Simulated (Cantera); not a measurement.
Source: NASA polynomial tables (part measured, part estimated), evaluated in Cantera. Values are per mole of reaction as written; species without (g) are pure solids or liquids, kept so even where they would boil at 1 bar. VO: taken at fixed stoichiometry.

2 NO(g) + V2O3 ⇌ V2O5 + N2(g), with ΔH° = -514.4 kJ and ΔS° = -197.5 J/K at 300 K.

Problem. How far is the shortcut ΔG° ≈ ΔH°(300 K) − T·ΔS°(300 K) from the full temperature-dependent value at 2448, 2498, 2548, 2598, 2648, 2698, 2748, 2798, 2848, 2898, 2948 K?

Solution. 
```tsv
T (K)	shortcut (kJ)	full (kJ)	difference (kJ)	difference in log10 K	condensed phases
2448	-30.9	-144.9	114.0	-2.43	V2O3(l), V2O5(l)
2498	-21.0	-136.2	115.3	-2.41	V2O3(l), V2O5(l)
2548	-11.1	-127.6	116.5	-2.39	V2O3(l), V2O5(l)
2598	-1.2	-118.9	117.7	-2.37	V2O3(l), V2O5(l)
2648	8.7	-110.3	118.9	-2.35	V2O3(l), V2O5(l)
2698	18.5	-101.6	120.1	-2.33	V2O3(l), V2O5(l)
2748	28.4	-92.9	121.3	-2.31	V2O3(l), V2O5(l)
2798	38.3	-84.3	122.5	-2.29	V2O3(l), V2O5(l)
2848	48.2	-75.6	123.7	-2.27	V2O3(l), V2O5(l)
2898	58.0	-66.9	124.9	-2.25	V2O3(l), V2O5(l)
2948	67.9	-58.2	126.1	-2.23	V2O3(l), V2O5(l)
```
The shortcut ignores heat capacities and the phase changes listed.
